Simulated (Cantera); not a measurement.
Cantera run:

```python
import numpy as np
import cantera as ct

gas_names = """
    NO2 H2 NH3 NbO2
""".split()
cond_names = """
    NbO(s) NbO(L)
""".split()


# ... load() reads the species with a 1 bar reference pressure and builds the phases ...
species = {s.name: s for s in load("nasa_gas.yaml", gas_names) + load("nasa_condensed.yaml", cond_names)}
# Each term lists the table entries of one substance; the one whose range holds T is used.
reactions = {
    '2 NO2(g) + 3 H2(g) + 4 NbO = 2 NH3(g) + 4 NbO2(g)':
        [(-2, ['NO2']), (-3, ['H2']), (-4, ['NbO(s)', 'NbO(L)']), (2, ['NH3']), (4, ['NbO2'])],
}


def pick(names, T):
    return next(species[n] for n in names if species[n].thermo.min_temp <= T <= species[n].thermo.max_temp)


results = []
for label, terms in reactions.items():
    print(label)
    print("     T/K   dH/kJ  dS/(J/K)   dG/kJ   log10 K")
    for T in [900, 1100, 1300, 1500, 1700, 1900, 2100, 2300, 2500, 2700]:
        used = [(nu, pick(names, T)) for nu, names in terms]
        dH = sum(nu * s.thermo.h(T) for nu, s in used) / 1e6
        dS = sum(nu * s.thermo.s(T) for nu, s in used) / 1e3
        dG = dH - T * dS / 1e3
        logK = -dG * 1e6 / (ct.gas_constant * T * np.log(10))
        results.append((label, T, dH, dS, dG, logK, [s.name for _, s in used]))
        print(f"{T:8g} {dH:8.1f} {dS:8.1f} {dG:8.1f} {logK:8.2f}")
```

It prints:

```
2 NO2(g) + 3 H2(g) + 4 NbO = 2 NH3(g) + 4 NbO2(g)
     T/K   dH/kJ  dS/(J/K)   dG/kJ   log10 K
     900    675.3    340.2    369.2   -21.43
    1100    661.9    326.7    302.5   -14.36
    1300    648.0    315.1    238.4    -9.58
    1500    633.5    304.8    176.4    -6.14
    1700    618.2    295.2    116.4    -3.58
    1900    601.9    286.1     58.3    -1.60
    2100    584.5    277.4      1.9    -0.05
    2300    224.6    114.5    -38.8     0.88
    2500    205.7    106.7    -60.9     1.27
    2700    187.0     99.4    -81.5     1.58
```

Cantera with NASA thermochemical tables; ideal gases at 1 bar, condensed phases pure. NbO: taken at fixed stoichiometry. Condensed species are held in their standard states even where they would react or evaporate.
